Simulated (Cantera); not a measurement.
Charge: 1 mol CCl₄, 0.92 mol CH₄, at 44.0 Pa.

These are equilibrium values from Cantera (NASA tables, ideal gas, pure condensed phases), not measurements of a reactor. Candidate condensed phases: C, C₆H₆, C₇H₈, C₈H₁₈; 103 gas species. Ions and electrons are included (thermal ionisation). The tables' values for CCl are old estimates; treat these amounts as uncertain. Equilibrium is a limit: real reactors are often held back by kinetics, nucleation or transport. All values below are at 3000 K.

Base state: Cl 0.463, H 0.418, C₃ 0.0499, C 0.0476, C₂ 0.0123, HCl 0.00502, H₂ 0.00309, C₂H 0.000762 (mole fractions); condensed: gas only.

Problem. What changes in the equilibrium state with this change: pressure from 44.0 Pa to 1.00 bar?

Solution. 
```json
[
 {"species": "HCl", "before": "0.00502", "after": "0.626"},
 {"species": "Cl", "before": "0.463", "after": "0.257"},
 {"species": "H₂", "before": "0.00309", "after": "0.0686"},
 {"species": "H", "before": "0.418", "after": "0.0414"},
 {"species": "C", "before": "0.0476", "after": "5.07e-5"},
 {"species": "C₂", "before": "0.0123", "after": "3.17e-5"},
 {"species": "C₃", "before": "0.0499", "after": "0.000312"},
 {"species": "C₂Cl₂", "before": "7.71e-9", "after": "3.17e-5"},
 {"species": "C₄H₂", "before": "1.45e-7", "after": "0.000111"},
 {"species": "C(graphite), mol", "before": "0", "after": "1.86"}
]
```
